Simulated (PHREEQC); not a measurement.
PHREEQC input (Pitzer model, pitzer.dat):

```
SOLUTION 1
  temp 25
  units mol/kgw
  pH 7 charge
  K 2.7
  B 0.0092
  Na 0.0046
  Cl 0.22
  Li 0.22
END
```

Output (species under 1e-08 mol/kgw left out):

```
Initial solution 1.

-----------------------------Solution composition------------------------------

	Elements           Molality       Moles

	B                 9.200e-03   9.200e-03
	Cl                2.200e-01   2.200e-01
	K                 2.700e+00   2.700e+00
	Li                2.200e-01   2.200e-01
	Na                4.600e-03   4.600e-03

----------------------------Description of solution----------------------------

                                       pH  =  14.572      Charge balance
                                       pe  =   4.000
    Specific Conductance (µS/cm,  25°C)  = 352150
                        Density (g/cm³)  =   1.11895
                               Volume (L)  =   1.03809
                        Activity of water  =   0.885
                 Ionic strength (mol/kgw)  =   2.925e+00
                       Mass of water (kg)  =   1.000e+00
                 Total alkalinity (eq/kg)  =   2.705e+00
                       Temperature (°C)  =  25.00
                  Electrical balance (eq)  =  -2.143e-09
 Percent error, 100*(Cat-|An|)/(Cat+|An|)  =  -0.00
                               Iterations  =  19
                         Gamma iterations  =   5
                      Osmotic coefficient  =   1.16435
                         Density of water  =   0.99704
                                  Total H  = 1.137446e+02
                                  Total O  = 5.823842e+01

----------------------------Distribution of species----------------------------

                                                    MacInnes  MacInnes
                                MacInnes       Log       Log       Log    mole V
   Species          Molality    Activity  Molality  Activity     Gamma  cm³/mol

   OH-             2.695e+00   3.343e+00     0.431     0.524     0.094      0.66
   H2O             5.551e+01   8.845e-01     1.744    -0.053     0.000     18.07
B             9.200e-03
   B(OH)4-         9.200e-03   5.631e-03    -2.036    -2.249    -0.213     (0)
   B(OH)3          6.053e-08   2.955e-08    -7.218    -7.529    -0.311     39.23
Cl            2.200e-01
   Cl-             2.200e-01   1.253e-01    -0.658    -0.902    -0.244     19.53
K             2.700e+00
   K+              2.700e+00   2.028e+00     0.431     0.307    -0.124     10.76
Li            2.200e-01
   Li+             2.200e-01   7.908e-02    -0.658    -1.102    -0.444     -0.11
Na            4.600e-03
   Na+             4.600e-03   2.475e-03    -2.337    -2.606    -0.269      0.46

------------------------------Saturation indices-------------------------------

  Phase               SI** log IAP   log K(298 K,   1 atm)

  Borax           -18.92     -6.45   12.46  Na2(B4O5(OH)4):8H2O
  Boric_acid,s     -7.50     -7.53   -0.03  B(OH)3
  H2O(g)           -1.56     -0.05    1.50  H2O
  Halite           -5.09     -3.51    1.58  NaCl
  K2B4O7:4H2O     -14.21     -0.31   13.91  K2B4O7:4H2O
  KB5O8:4H2O      -27.28    -22.61    4.67  KB5O8:4H2O
  NaB5O8:5H2O     -31.47    -25.57    5.89  NaB5O8:5H2O
  NaBO2:4H2O       -5.29      4.28    9.57  NaBO2:4H2O
  Sylvite          -1.50     -0.59    0.90  KCl

**For a gas, SI = log10(fugacity). Fugacity = pressure * phi / 1 atm.
  For ideal gases, phi = 1.
```

No solid was allowed to form. In brines, pH and single-ion activities rest on the MacInnes convention. Rows of some solids may be left out of the saturation table. The pe isn't typed and stays at its default of 4, so the indices of metals, sulfur and redox gases mean little.
